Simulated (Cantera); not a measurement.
Charge: 1 mol SiH2Cl2, a varied amount of H2O, 20 mol H2, at 0.100 bar.

Cantera equilibrium calculation (NASA polynomials, part measured and part estimated; ideal gas, pure solids and liquids). Candidate condensed phases: H2O, Si, SiO2; 30 gas species. Mutual solubility and eutectic melting of coexisting phases are not modelled. The tables' values for SiCl3 are old estimates. The tables hold silica as quartz up to 1696 K and as liquid above; real silica turns to tridymite and cristobalite and melts near 1996 K. Kinetics and transport are ignored.

Problem. What condenses at these points (T in °C, n(H2O) in mol): (852, 14); (1652, 0.81); (752, 6.8); (1352, 9.6); (952, 1.2); (1652, 1.2)?

Solution. 
| T (°C) | n(H2O) in mol | condensed phases | Si condensed (%) |
|---|---|---|---|
| 852 | 14 | SiO2 | 100.0 |
| 1652 | 0.81 | gas only | 0.0 |
| 752 | 6.8 | SiO2 | 100.0 |
| 1352 | 9.6 | SiO2 | 100.0 |
| 952 | 1.2 | Si + SiO2 | 66.9 |
| 1652 | 1.2 | SiO2 | 8.2 |
